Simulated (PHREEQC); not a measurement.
## Reverse-osmosis reject

Synthetic water in mmol/kgw, 35 °C, pH 7.02, pe 12.2: Na 65.4; K 1.73; Ca 5.76; Mg 0.433; Cl 23.2; S(6) 23.8; Alkalinity (meq/kgw) 8.62; Ni 1.44; Cu(2) 0.303; Ba 0.02; Sr 0.27; B 0.0118.

Valence states are taken as typed.

The numbers come from PHREEQC with the ion-association model, wateq4f.dat.

Precipitation was switched off in this run.

Estimate the ionic strength.

ionic strength 0.0940 mol/kgw.

In which forms is Na present?

Na+ 96 %, NaSO4- 3.6 % of the Na.

The solution is supersaturated, for example in Malachite, Barite, so a real one may precipitate; this is no full list. In wateq4f.dat the enthalpy of Ni(OH)2 has the wrong sign, so its saturation index can't be trusted away from 25 °C. The database's nickel carbonate constants are estimates that later reviews lower a good deal.
